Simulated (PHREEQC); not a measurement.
PHREEQC input (ion-association model, wateq4f.dat):

```
SOLUTION 1
  temp 45
  units mmol/kgw
  pH 7 charge
  F 4.24
  N(-3) 0.14
  C(4) 1 CO2(g) -3.4
END
```

Output (species under 1e-08 mol/kgw left out):

```
Initial solution 1.

-----------------------------Solution composition------------------------------

	Elements           Molality       Moles

	C(4)              8.522e-06   8.522e-06  Equilibrium with CO2(g)
	F                 4.240e-03   4.240e-03
	N(-3)             1.400e-04   1.400e-04

----------------------------Description of solution----------------------------

                                       pH  =   2.958      Charge balance
                                       pe  =   4.000
                        Activity of water  =   1.000
                 Ionic strength (mol/kgw)  =   1.285e-03
                       Mass of water (kg)  =   1.000e+00
                 Total alkalinity (eq/kg)  =  -4.100e-03
                       Total CO2 (mol/kg)  =   8.522e-06
                       Temperature (°C)  =  45.00
                  Electrical balance (eq)  =  -8.136e-18
 Percent error, 100*(Cat-|An|)/(Cat+|An|)  =  -0.00
                               Iterations  =   8
                                  Total H  = 1.110171e+02
                                  Total O  = 5.550623e+01

----------------------------Distribution of species----------------------------

                                               Log       Log       Log    mole V
   Species          Molality    Activity  Molality  Activity     Gamma  cm³/mol

   H+              1.145e-03   1.100e-03    -2.941    -2.958    -0.017      0.00
   H2O             5.551e+01   9.999e-01     1.744    -0.000     0.000     18.19
C(4)          8.522e-06
   CO2             8.518e-06   8.520e-06    -5.070    -5.070     0.000     (0)
F             4.240e-03
   HF              2.918e-03   2.919e-03    -2.535    -2.535     0.000     (0)
   F-              1.269e-03   1.217e-03    -2.897    -2.915    -0.018     (0)
   HF2-            1.585e-05   1.519e-05    -4.800    -4.818    -0.018     (0)
   H2F2            1.051e-05   1.051e-05    -4.979    -4.978     0.000     (0)
N(-3)         1.400e-04
   NH4+            1.400e-04   1.343e-04    -3.854    -3.872    -0.018     (0)

------------------------------Saturation indices-------------------------------

  Phase               SI** log IAP   log K(318 K,   1 atm)

  CO2(g)           -3.40     -5.07   -1.67  CO2
  H2(g)           -13.92    -17.15   -3.23  H2
  H2O(g)           -1.03     -0.00    1.03  H2O
  NH3(g)          -10.98     -9.58    1.39  NH3
  O2(g)           -49.03    -52.04   -3.01  O2

**For a gas, SI = log10(fugacity). Fugacity = pressure * phi / 1 atm.
  For ideal gases, phi = 1.
```

Precipitation was switched off in this run. Complexes and solids missing from the database can't appear. Constants without temperature data keep their 25 °C values here. Rows of some solids may be left out of the saturation table. The pe isn't typed and stays at its default of 4, so the indices of metals, sulfur and redox gases mean little. Solids whose constants lack an enthalpy keep their 25 °C log K in the table.
